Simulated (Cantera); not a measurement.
What does this Cantera script print?

```python
import numpy as np
import cantera as ct

gas = ct.Solution("gri30.yaml")
gas.TPX = 600, 31000, {'CH4': 1, 'O2': 1.33, 'N2': 4.53}
flame = ct.FreeFlame(gas, width=0.091)
flame.set_refine_criteria(ratio=3, slope=0.08, curve=0.16)
flame.transport_model = "mixture-averaged"
flame.solve(loglevel=0, auto=True)
z, T = flame.grid, flame.T
thick = (T[-1] - T[0]) / np.gradient(T, z).max()
show = ['CH4', 'O2', 'H2O2', 'HCO', 'CH2CO', 'H']
print(f"laminar burning velocity  {flame.velocity[0] * 100:.3f} cm/s")
print(f"burnt temperature         {T[-1]:.1f} K")
print(f"thermal thickness         {thick * 1e3:.4f} mm")
print(f"grid points               {len(z)}")
z0 = z[flame.heat_release_rate.argmax()]
print(f"{'z/mm':>9s}{'T/K':>9s}{'u/(m/s)':>9s}" + "".join(f"{s:>11s}" for s in show))
rows = []
for k in (-3, -2, -1.5, -1, -0.5, -0.25, 0, 0.25, 0.5, 1, 2, 4, 8):
    zz = z0 + k * thick
    rows.append([k * thick, np.interp(zz, z, T), np.interp(zz, z, flame.velocity),
                 *(np.interp(zz, z, flame.X[gas.species_index(s)]) for s in show)])
    print(f"{rows[-1][0] * 1e3:9.3f}{rows[-1][1]:9.1f}{rows[-1][2]:9.3f}" + "".join(f"{x:11.3e}" for x in rows[-1][3:]))
```

Output:

```
laminar burning velocity  93.094 cm/s
burnt temperature         2169.3 K
thermal thickness         1.3406 mm
grid points               143
     z/mm      T/K  u/(m/s)        CH4         O2       H2O2        HCO      CH2CO          H
   -4.022    600.3    0.935  1.452e-01  1.931e-01  5.033e-09  1.367e-17  2.108e-09  7.896e-12
   -2.681    603.8    0.946  1.438e-01  1.917e-01  7.396e-08  2.763e-14  6.149e-08  2.342e-09
   -2.011    619.3    0.978  1.412e-01  1.893e-01  3.864e-07  5.010e-12  5.800e-07  9.552e-08
   -1.341    716.8    1.151  1.310e-01  1.801e-01  1.893e-06  2.079e-09  8.960e-06  4.543e-06
   -0.670   1149.1    1.900  8.995e-02  1.376e-01  5.381e-06  1.202e-06  1.350e-04  1.344e-04
   -0.335   1527.4    2.574  5.058e-02  9.099e-02  3.644e-06  1.789e-05  3.421e-04  8.473e-04
    0.000   1861.3    3.187  1.620e-02  4.208e-02  1.325e-06  4.315e-05  3.065e-04  3.304e-03
    0.335   2036.1    3.506  3.245e-03  1.440e-02  2.870e-07  2.610e-05  8.998e-05  6.201e-03
    0.670   2098.8    3.615  6.596e-04  4.473e-03  4.969e-08  8.687e-06  2.208e-05  7.682e-03
    1.341   2128.2    3.659  5.113e-05  5.464e-04  1.027e-08  9.601e-07  3.067e-06  8.182e-03
    2.681   2136.8    3.668  1.725e-06  1.355e-04  7.243e-09  8.498e-08  1.793e-07  7.860e-03
    5.362   2142.5    3.676  1.644e-08  1.106e-04  6.377e-09  4.803e-08  1.787e-09  7.282e-03
   10.725   2150.2    3.687  5.143e-11  8.636e-05  5.267e-09  4.241e-08  5.005e-12  6.415e-03
```

Detailed kinetics in Cantera: GRI-Mech 3.0 (53 species, 325 reactions). Burning velocities carry a grid error of a few per cent, more on coarse grids.
